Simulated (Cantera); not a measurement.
**Fluorocarbon and chlorocarbon gases: CCl₄**

Charge: 1 mol CCl₄, equilibrated at 2077 °C.

Equilibrium computed with Cantera from the NASA thermochemical tables; the gas is ideal and each condensed phase is pure. Candidate condensed phases: C; 14 gas species. Rates play no part.

From 1.00 Pa to 1.00 bar the condensed part is C(graphite). The main C-bearing gas is C₃ at 1.00 Pa and C₂Cl₂ at 1.00 bar.

```
P (Pa)   x Cl     x Cl₂      x C₃       x C   x C₂Cl₂      x C₂    x CCl₂  n C(graphite)
------  -----  --------  --------  --------  --------  --------  --------  -------------
1       0.994   1.85e-6   0.00413   0.00185   8.04e-9  0.000370  9.58e-10          0.940
6.80    0.999   1.27e-5  0.000607  0.000273   5.52e-8   5.44e-5   6.58e-9          0.991
46      1.000   8.61e-5   8.98e-5   4.03e-5   3.74e-7   8.05e-6   4.46e-8          0.999
320     0.999  0.000598   1.29e-5   5.79e-6   2.60e-6   1.16e-6   3.10e-7          1.000
2200    0.996   0.00409   1.88e-6   8.43e-7   1.78e-5   1.68e-7   2.12e-6          1.000
15000   0.973    0.0266   2.75e-7   1.24e-7  0.000116   2.47e-8   1.38e-5          0.999
100000  0.861     0.139   4.13e-8   1.85e-8  0.000603   3.70e-9   7.18e-5          0.995
```
x: gas mole fraction; n: condensed amount in mol.
